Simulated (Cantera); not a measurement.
Cantera with NASA thermochemical tables; ideal gases at 1 bar, condensed phases pure. Values are per mole of reaction as written; species without (g) are pure solids or liquids, kept so even where they would boil at 1 bar. NbO: taken at fixed stoichiometry.

3 H(g) + Nb₂O₅ ⇌ 3 OH(g) + 2 NbO

```csv
T (K),ΔH° (kJ),ΔS° (J/K),ΔG° (kJ),log10 K
300,?,?,?,?
1075,?,?,?,?
1150,490.9,111.8,362.3,-16.46
1225,?,?,?,?
1300,485.1,107.1,345.9,-13.90
1375,482.4,105.0,338.0,-12.84
```

### Question
Complete the blanks.

### Answer

- 300, ΔH° (kJ): 524.2
- 300, ΔS° (J/K): 161.6
- 300, ΔG° (kJ): 475.8
- 300, log10 K: -82.83
- 1075, ΔH° (kJ): 494.0
- 1075, ΔS° (J/K): 114.6
- 1075, ΔG° (kJ): 370.8
- 1075, log10 K: -18.02
- 1225, ΔH° (kJ): 488.0
- 1225, ΔS° (J/K): 109.3
- 1225, ΔG° (kJ): 354.0
- 1225, log10 K: -15.10
